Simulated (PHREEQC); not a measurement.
Dissolve 0.047 mol (NH4)2HPO4 and 0.1 mol (CH3)4NCl per kg of water at 20 °C and 300 atm. Closed to the air; pH follows from the charge balance.

Computed with PHREEQC (ion-association model, phreeqc.dat).

Precipitation was switched off in this run.

Q: What pH, ionic strength does the model give?

A: pH 8.00; ionic strength 0.237 mol/kgw.

Q: In which forms is P present?

A: HPO4-2 95 %, H2PO4- 4.6 % of the P.

Under pressure, the constants of complexes without a molar volume in the database are unreliable. (CH3)4N+ isn't in the database: it is added as a free cation with an ion size of 4 Å.
